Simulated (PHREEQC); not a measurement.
## Polishing slurry liquid (model solution)

Dissolve 0.0019 mol/kgw K2CO3, 3e-05 mol/kgw Fe(NO3)3 and 0.00012 mol/kgw CuSO4 at 25 °C. Closed to the air; pH follows from the charge balance.

The numbers come from PHREEQC with the ion-association model, wateq4f.dat.

### Question
Give the saturation index SI = log(IAP/K) of Fe(OH)3(a) (Fe(OH)3), Tenorite (CuO), before anything precipitates. Which could form?

### Answer
Fe(OH)3(a) +1.66; Tenorite +2.14. Supersaturated: Fe(OH)3(a), Tenorite. (pH 10.48.)

The database's constant for dissolved Cu(OH)2 is higher than later reviews accept.

A positive SI says that a solid can form, not how fast.
